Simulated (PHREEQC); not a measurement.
Part of a PHREEQC output (ion-association model, phreeqc.dat) (species under 1e-09 mol/kgw left out):

```
Initial solution 1.

-----------------------------Solution composition------------------------------

	Elements           Molality       Moles

	K                 3.800e-03   3.800e-03
	N(5)              9.200e-02   9.200e-02
	P                 3.800e-03   3.800e-03
	Si                7.400e-04   7.400e-04

----------------------------Description of solution----------------------------

                                       pH  =   1.134      Charge balance
                                       pe  =   4.000
    Specific Conductance (µS/cm,  25°C)  = 31714
                        Density (g/cm³)  =   1.00043
                               Volume (L)  =   1.00595
                        Activity of water  =   0.997
                 Ionic strength (mol/kgw)  =   9.240e-02
                       Mass of water (kg)  =   1.000e+00
                 Total alkalinity (eq/kg)  =  -9.200e-02
                       Temperature (°C)  =  25.00
                  Electrical balance (eq)  =  -1.923e-13
 Percent error, 100*(Cat-|An|)/(Cat+|An|)  =  -0.00
                               Iterations  =  11
                                  Total H  = 1.111150e+02
                                  Total O  = 5.580038e+01

----------------------------Distribution of species----------------------------

                                               Log       Log       Log    mole V
   Species          Molality    Activity  Molality  Activity     Gamma  cm³/mol

   H+              8.860e-02   7.342e-02    -1.053    -1.134    -0.082      0.00
   H2O             5.551e+01   9.968e-01     1.744    -0.001     0.000     18.07
K             3.800e-03
   K+              3.800e-03   2.926e-03    -2.420    -2.534    -0.114      9.23
N(5)          9.200e-02
   NO3-            9.200e-02   6.990e-02    -1.036    -1.156    -0.119     29.75
P             3.800e-03
   H3PO4           3.395e-03   3.468e-03    -2.469    -2.460     0.009     47.41
   H2PO4-          4.046e-04   3.209e-04    -3.393    -3.494    -0.101     33.57
Si            7.400e-04
   H4SiO4          7.400e-04   7.559e-04    -3.131    -3.122     0.009     52.08

------------------------------Saturation indices-------------------------------

  Phase               SI** log IAP   log K(298 K,   1 atm)

  Chalcedony        0.43     -3.12   -3.55  SiO2
  H2(g)           -10.32    -13.42   -3.10  H2
  H2O(g)           -1.50     -0.00    1.50  H2O
  O2(g)           -62.65    -65.55   -2.89  O2
  Quartz            0.86     -3.12   -3.98  SiO2
  SiO2(a)          -0.41     -3.12   -2.71  SiO2

**For a gas, SI = log10(fugacity). Fugacity = pressure * phi / 1 atm.
  For ideal gases, phi = 1.
```

Task: What share of the P does its main species hold, and what mean charge does dissolved P carry?

Result: H3PO4 holds 89 % of the P; over all its species the charge per P is -0.11.

This is a speciation only: nothing precipitates in the calculation. Examples of supersaturated solids here: Quartz (slow to form), Chalcedony (slow to form). Others may be too. Species that the database lacks are ignored. Rows of some solids may be left out of the saturation table. The pe isn't typed and stays at its default of 4, so the indices of metals, sulfur and redox gases mean little.
